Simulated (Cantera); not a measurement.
Mixture: C2H4 : O2 : N2 = 1 : 2.31 : 8.68 (molar parts), equivalence ratio 1.3, at 1.00 atm, adiabatic and at constant pressure. Ignition delay is the time to a rise of 400 K.

Detailed kinetics in Cantera: GRI-Mech 3.0 (53 species, 325 reactions). GRI-Mech 3.0 was tuned for natural gas; its chemistry of ethylene as a main component is partial and can be far from experiment.

### Question
What does this change do: C2H4 1 to 0.43 parts?

### Answer
| quantity | before | after |
|---|---|---|
| delay at 1225 K | 0.283 ms | 0.246 ms |
| delay at 1325 K | 81.9 µs | 98.7 µs |
| delay at 1425 K | 42.4 µs | 55.7 µs |
| delay at 1525 K | 26.6 µs | 36.1 µs |
| delay at 1625 K | 18.5 µs | 25.3 µs |
| delay at 1725 K | 13.6 µs | 18.6 µs |
| apparent activation energy between 1525 and 1725 K | 73 kJ/mol | 72 kJ/mol |
